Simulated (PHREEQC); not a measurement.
Part of a PHREEQC output (ion-association model, phreeqc.dat) (species under 1e-09 mol/kgw left out):

```
Initial solution 1.

-----------------------------Solution composition------------------------------

	Elements           Molality       Moles

	F                 1.303e-01   1.303e-01
	Na                2.500e-04   2.500e-04
	P                 1.400e-02   1.400e-02
	Si                9.900e-05   9.900e-05

----------------------------Description of solution----------------------------

                                       pH  =   1.877      Charge balance
                                       pe  =   4.000
    Specific Conductance (µS/cm,  25°C)  = 5241
                        Density (g/cm³)  =   0.99891
                               Volume (L)  =   1.00508
                        Activity of water  =   0.997
                 Ionic strength (mol/kgw)  =   1.511e-02
                       Mass of water (kg)  =   1.000e+00
                 Total alkalinity (eq/kg)  =  -1.440e-01
                       Temperature (°C)  =  25.00
                  Electrical balance (eq)  =  -1.737e-17
 Percent error, 100*(Cat-|An|)/(Cat+|An|)  =  -0.00
                               Iterations  =  16
                                  Total H  = 1.111840e+02
                                  Total O  = 5.556222e+01

----------------------------Distribution of species----------------------------

                                               Log       Log       Log    mole V
   Species          Molality    Activity  Molality  Activity     Gamma  cm³/mol

   H+              1.476e-02   1.328e-02    -1.831    -1.877    -0.046      0.00
   H2O             5.551e+01   9.974e-01     1.744    -0.001     0.000     18.07
F             1.303e-01
   HF              1.170e-01   1.174e-01    -0.932    -0.930     0.002     12.50
   F-              6.687e-03   5.893e-03    -2.175    -2.230    -0.055     -1.23
   HF2-            3.002e-03   2.654e-03    -2.523    -2.576    -0.054     22.15
   SiF6-2          9.900e-05   6.123e-05    -4.004    -4.213    -0.209     42.92
   NaF             7.462e-07   7.488e-07    -6.127    -6.126     0.002      7.26
Na            2.500e-04
   Na+             2.493e-04   2.208e-04    -3.603    -3.656    -0.053     -1.35
   NaF             7.462e-07   7.488e-07    -6.127    -6.126     0.002      7.26
P             1.400e-02
   H3PO4           8.873e-03   8.904e-03    -2.052    -2.050     0.002     47.41
   H2PO4-          5.127e-03   4.554e-03    -2.290    -2.342    -0.051     33.31
   HPO4-2          3.442e-08   2.129e-08    -7.463    -7.672    -0.209      7.05
Si            9.900e-05
   SiF6-2          9.900e-05   6.123e-05    -4.004    -4.213    -0.209     42.92

------------------------------Saturation indices-------------------------------

  Phase               SI** log IAP   log K(298 K,   1 atm)

  Chalcedony       -9.96    -13.51   -3.55  SiO2
  H2(g)           -11.80    -14.90   -3.10  H2
  H2O(g)           -1.50     -0.00    1.50  H2O
  O2(g)           -59.68    -62.58   -2.89  O2
  Quartz           -9.53    -13.51   -3.98  SiO2
  SiO2(a)         -10.80    -13.51   -2.71  SiO2

**For a gas, SI = log10(fugacity). Fugacity = pressure * phi / 1 atm.
  For ideal gases, phi = 1.
```

What share of the P does its main species hold, and what mean charge does dissolved P carry?

H3PO4 holds 63 % of the P; over all its species the charge per P is -0.37.

Precipitation was switched off in this run. Complexes and solids missing from the database can't appear. SiF6-2 is the database's only silicon fluoride. Rows of some solids may be left out of the saturation table. The pe isn't typed and stays at its default of 4, so the indices of metals, sulfur and redox gases mean little. The printed conductance leaves out ions that have no diffusion coefficient in the database.
